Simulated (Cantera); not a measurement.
A closed system holds: 1 mol acetone, 1 mol O2, equilibrated at 1350 °C and 1.33 mbar.

Equilibrium computed with Cantera from the NASA thermochemical tables; the gas is ideal and each condensed phase is pure. Candidate condensed phases: C, C6H6, C7H8, C8H18, H2O; 110 gas species. The feed counts by its element totals alone. Kinetics and transport are ignored.

Base state: CO 0.500, H2 0.499, H 0.00134 (mole fractions); condensed: gas only.

### Question
What changes in the equilibrium state with this change: O2 from 1 to 0.05 mol?

### Answer
| species | before | after |
|---|---|---|
| H2 | 0.499 | 0.730 |
| CO | 0.500 | 0.268 |
| H | 0.00134 | 0.00162 |
| C2H2 (acetylene) | 7.49e-7 | 2.55e-5 |
| C(graphite), mol | 0 | 1.90 |
